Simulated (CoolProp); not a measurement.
A single-stage vapour-compression cycle with the fluid: evaporating at 257.15 K (dew point), condensing at 304.15 K (bubble point), superheat 0 K, subcooling 2 K, compressor efficiency 0.65, no pressure losses. The same conditions are run with several fluids, on thermodynamics alone (safety and materials aside).

Values from CoolProp's reference Helmholtz-energy equation of state of each fluid (R134a: Tillner-Roth 1994; isobutene: Lemmon 2005; R1234ze(E): Thol 2016; R1234yf: Lemmon 2022; dimethyl ether: Wu 2011; R407C: Lemmon 2003). Blends and air are pseudo-pure fits.

| fluid | cooling COP | pressure ratio | discharge temperature (K) | refrigerating effect (kJ/kg) | volumetric capacity (kJ/m³) |
|---|---|---|---|---|---|
| R134a | 2.88 | 5.04 | (withheld) | 149 | 1190 |
| isobutene | 2.99 | (withheld) | 325.9 | 297 | 566 |
| R1234ze(E) | 2.85 | 5.17 | 319.7 | 134 | 860 |
| R1234yf | 2.74 | 4.56 | (withheld) | 114 | 1150 |
| dimethyl ether | 3.01 | 4.78 | 343.7 | 349 | 1150 |
| R407C | 2.45 | 5.52 | 347.0 | 158 | 1750 |

### Question
Fill in the missing entries.

### Answer

- R134a, discharge temperature (K): 328.8
- isobutene, pressure ratio: 5.19
- R1234yf, discharge temperature (K): 315.1
